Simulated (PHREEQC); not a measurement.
Na3PO4 is added in steps, without added water, to 1 kg of water holding 0.012 mol/kgw CuSO4 and 7.3e-05 mol/kgw HCl, at 20 °C. O2 is buffered at 0.21 atm. No CO2 enters from the air. Only these solids could form: Tenorite, Brochantite, Antlerite, Atacamite, Cu3(PO4)2:3H2O, Halite, Mirabilite, Chalcanthite.

Base run: PHREEQC, ion-association model, wateq4f.dat. Each further column changes one thing. The table gives HPO4-2 (mol/kgw).

| Na3PO4 added (mol) | base | CuSO4 left out | HCl left out | no solid may form |
|---|---|---|---|---|
| 0 | 0 | 0 | 0 | 0 |
| 0.002 | 2.07e-6 | (withheld) | 2.08e-6 | 0.000306 |
| 0.004 | 2.92e-6 | 0.00305 | 2.94e-6 | (withheld) |
| 0.006 | 5.10e-6 | 0.00409 | 5.16e-6 | 0.00245 |
| 0.007 | 8.65e-6 | 0.00455 | 8.88e-6 | 0.00333 |
| 0.009 | 0.00112 | 0.00535 | 0.00112 | 0.00535 |
| 0.011 | 0.00302 | 0.00604 | 0.00305 | (withheld) |
| 0.013 | 0.00547 | (withheld) | 0.00550 | 0.00988 |
| 0.015 | 0.00801 | 0.00721 | 0.00804 | 0.0122 |
| 0.017 | 0.0106 | 0.00771 | 0.0106 | 0.0145 |
| 0.018 | 0.0119 | 0.00794 | 0.0119 | 0.0156 |
| 0.02 | 0.0152 | 0.00838 | 0.0153 | 0.0179 |
| 0.022 | 0.0190 | 0.00878 | 0.0191 | 0.0202 |
| 0.024 | 0.0227 | 0.00916 | 0.0227 | 0.0227 |

Q: Complete the blanks.

A: 
- 0.002, CuSO4 left out: 0.00173
- 0.004, no solid may form: 0.00110
- 0.011, no solid may form: 0.00758
- 0.013, CuSO4 left out: 0.00666

H3PO4, which wateq4f.dat lacks, is added to it with the constant of phreeqc.dat. The database has no phosphate complexes of Cu. The database's constant for dissolved Cu(OH)2 is higher than later reviews accept. In at least one series the solution becomes supersaturated in solids that the run did not let form, among them Tenorite, Brochantite, Antlerite, Atacamite, Cu3(PO4)2:3H2O. Solids allowed in the column 'CuSO4 left out': Halite. Solids allowed in the column 'HCl left out': Tenorite, Brochantite, Antlerite, Cu3(PO4)2:3H2O, Mirabilite, Chalcanthite.
